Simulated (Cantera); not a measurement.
Charge: 1 mol SF6, 5.7 mol H2O, 0.22 mol O2, 0.052 mol H2, held at 600 °C and 0.133 bar.

These are equilibrium values from Cantera (NASA tables, ideal gas, pure condensed phases), not measurements of a reactor. Candidate condensed phases: H2O, H2SO4, S; 43 gas species. Rates play no part.

Base state: HF 0.587, H2O 0.269, SO2 0.0547, O2 0.0463, SO3 0.0430, HSO3F 4.75e-5, H2SO4 3.22e-5 (mole fractions); condensed: gas only.

### Question
What changes in the equilibrium state with this change: temperature from 600 °C to 1075 °C?

### Answer
| species | before | after |
|---|---|---|
| HF | 0.587 | 0.575 |
| H2O | 0.269 | 0.264 |
| SO2 | 0.0547 | 0.0950 |
| SO3 | 0.0430 | 0.000792 |
| O2 | 0.0463 | 0.0661 |
| H2SO4 | 3.22e-5 | 7.95e-9 |
| OH | 1.25e-8 | 3.61e-5 |

### Question
What changes in the equilibrium state with this change: H2O from 5.7 to 0.4 mol?

### Answer
```json
[
 {"species": "HF", "before": "0.587", "after": "0.431"},
 {"species": "SF6", "before": "<1e-9", "after": "0.369"},
 {"species": "SO2F2", "before": "2.81e-6", "after": "0.108"},
 {"species": "H2O", "before": "0.269", "after": "<1e-9"},
 {"species": "SO2", "before": "0.0547", "after": "<1e-9"},
 {"species": "SO3", "before": "0.0430", "after": "<1e-9"},
 {"species": "O2", "before": "0.0463", "after": "0.0925"},
 {"species": "HSO3F", "before": "4.75e-5", "after": "<1e-9"},
 {"species": "H2SO4", "before": "3.22e-5", "after": "<1e-9"}
]
```
